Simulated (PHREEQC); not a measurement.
0.029 g of hydrous ferric oxide (600 m²/g; 0.2 weak and 0.005 strong sites per Fe, Dzombak-Morel constants, diffuse double layer) in 1 kg of water with 0.05 mol/kgw of an inert sodium salt and 0.048 mmol/kgw BaCl2 and 0.0044 mmol/kgw CuSO4, at 25 °C; the pH is set by adding NaOH or the inert anion's acid. Oxygen is held at 0.21 atm. No CO2 enters from the air. Nothing may precipitate in this run.

Base run: PHREEQC, ion-association model, wateq4f.dat. Each further column changes one thing. The table gives Cu sorbed (%).

```tsv
pH	base	no electrostatic term (-no_edl)	background salt from 0.05 to 0.005 mol/kgw	oxide from 0.029 to 0.15 g/kgw
4	0.3	0.4	0.3	1.5
4.75	6.1	9.0	6.1	24.7
5.5	39.7	55.8	40.2	84.2
5.88	66.3	84.4	67.2	95.8
6.62	96.0	99.1	96.0	99.7
7.38	98.9	99.7	98.7	99.9
8.12	98.6	98.9	98.5	99.8
8.5	98.1	97.2	98.0	99.7
9.25	96.5	76.8	97.0	99.5
10	90.7	22.5	91.1	98.8
```

The database's constant for dissolved Cu(OH)2 is higher than later reviews accept. In at least one series the solution becomes supersaturated in solids that the run did not let form, among them Tenorite.
